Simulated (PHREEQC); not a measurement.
Part of a PHREEQC output (ion-association model, phreeqc.dat) (species under 1e-09 mol/kgw left out):

```
Initial solution 1.

-----------------------------Solution composition------------------------------

	Elements           Molality       Moles

	Cl                8.650e-02   8.650e-02
	Cu(2)             1.400e-03   1.400e-03
	Na                7.800e-02   7.800e-02
	S(6)              1.400e-03   1.400e-03

----------------------------Description of solution----------------------------

                                       pH  =   2.163      Charge balance
                                       pe  =   4.000
    Specific Conductance (µS/cm,  10°C)  = 7827
                        Density (g/cm³)  =   1.00344
                               Volume (L)  =   1.00165
                        Activity of water  =   0.997
                 Ionic strength (mol/kgw)  =   9.107e-02
                       Mass of water (kg)  =   1.000e+00
                 Total alkalinity (eq/kg)  =  -8.500e-03
                       Temperature (°C)  =  10.00
                  Electrical balance (eq)  =   1.198e-15
 Percent error, 100*(Cat-|An|)/(Cat+|An|)  =   0.00
                               Iterations  =  10
                                  Total H  = 1.110209e+02
                                  Total O  = 5.551182e+01

----------------------------Distribution of species----------------------------

                                               Log       Log       Log    mole V
   Species          Molality    Activity  Molality  Activity     Gamma  cm³/mol

   H+              8.259e-03   6.875e-03    -2.083    -2.163    -0.080      0.00
   H2O             5.551e+01   9.970e-01     1.744    -0.001     0.000     18.02
Cl            8.650e-02
   Cl-             8.644e-02   6.723e-02    -1.063    -1.172    -0.109     17.59
   CuCl+           5.840e-05   4.556e-05    -4.234    -4.341    -0.108      5.81
   CuCl2           1.358e-06   1.387e-06    -5.867    -5.858     0.009      8.95
Cu(2)         1.400e-03
   Cu+2            1.302e-03   5.456e-04    -2.885    -3.263    -0.378    -26.01
   CuCl+           5.840e-05   4.556e-05    -4.234    -4.341    -0.108      5.81
   CuSO4           3.782e-05   3.862e-05    -4.422    -4.413     0.009     10.72
   CuCl2           1.358e-06   1.387e-06    -5.867    -5.858     0.009      8.95
   CuOH+           1.014e-09   7.913e-10    -8.994    -9.102    -0.108     (0)
Na            7.800e-02
   Na+             7.786e-02   6.189e-02    -1.109    -1.208    -0.100     -2.08
   NaSO4-          1.360e-04   1.085e-04    -3.867    -3.965    -0.098     16.25
S(6)          1.400e-03
   SO4-2           9.856e-04   3.866e-04    -3.006    -3.413    -0.406     12.63
   HSO4-           2.406e-04   1.903e-04    -3.619    -3.721    -0.102     39.11
   NaSO4-          1.360e-04   1.085e-04    -3.867    -3.965    -0.098     16.25
   CuSO4           3.782e-05   3.862e-05    -4.422    -4.413     0.009     10.72

------------------------------Saturation indices-------------------------------

  Phase               SI** log IAP   log K(283 K,   1 atm)

  H2(g)           -12.35    -15.41   -3.05  H2
  H2O(g)           -1.91     -0.00    1.91  H2O
  Halite           -3.94     -2.38    1.56  NaCl
  O2(g)           -63.90    -66.67   -2.77  O2

**For a gas, SI = log10(fugacity). Fugacity = pressure * phi / 1 atm.
  For ideal gases, phi = 1.
```

Task: What share of the Cu does its main species hold, and what mean charge does dissolved Cu carry?

Result: Cu+2 holds 93 % of the Cu; over all its species the charge per Cu is 1.90.

No solid was allowed to form. Constants without temperature data keep their 25 °C values here. Rows of some solids may be left out of the saturation table. The pe isn't typed and stays at its default of 4, so the indices of metals, sulfur and redox gases mean little. Solids whose constants lack an enthalpy keep their 25 °C log K in the table.
